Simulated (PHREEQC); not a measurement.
Synthetic water in mmol/kgw, 25 °C, pH 6.38, pe -1.5:

```csv
constituent,mmol/kgw
Na,2.96
K,1.09
Ca,2.21
Mg,1.73
Cl,4.73
S(6),3.49
Alkalinity (meq/kgw),0.732
Sr,0.0103
B,0.00329
```

Valence states are taken as typed.

All values are PHREEQC results (ion-association model, wateq4f.dat), not measurements.

Each row changes one thing in this solution. This is a speciation only: nothing precipitates in the calculation.

```
case                                             ionic strength (mol/kgw)  SO4-2 (mol/kgw)  Ca+2 (mol/kgw)  Mg+2 (mol/kgw)  HCO3- (mol/kgw)  CO2 (mol/kgw)  SI of Gypsum (CaSO4:2H2O)  SI of Celestite (SrSO4)
-----------------------------------------------  ------------------------  ---------------  --------------  --------------  ---------------  -------------  -------------------------  -----------------------
as made                                                            0.0167          0.00275         0.00183         0.00139         0.000714       0.000589                      -1.15                    -1.43
pH from 6.38 to 5.88 at the same alkalinity                        0.0167          0.00275         0.00183         0.00139         0.000715     (withheld)                      -1.15                    -1.43
all concentrations times 4 at the same typed pH                    0.0600          0.00926         0.00643         0.00477          0.00274        0.00208                      -0.35               (withheld)
Sr from 0.0103 to 0.0206 mmol/kgw                                  0.0167          0.00275         0.00183         0.00139         0.000714       0.000589                      -1.15                    -1.13
```

Problem. Complete the blanks.

Solution. 
- pH from 6.38 to 5.88 at the same alkalinity, CO2 (mol/kgw): 0.00187
- all concentrations times 4 at the same typed pH, SI of Celestite (SrSO4): -0.63

Species that the database lacks are ignored.
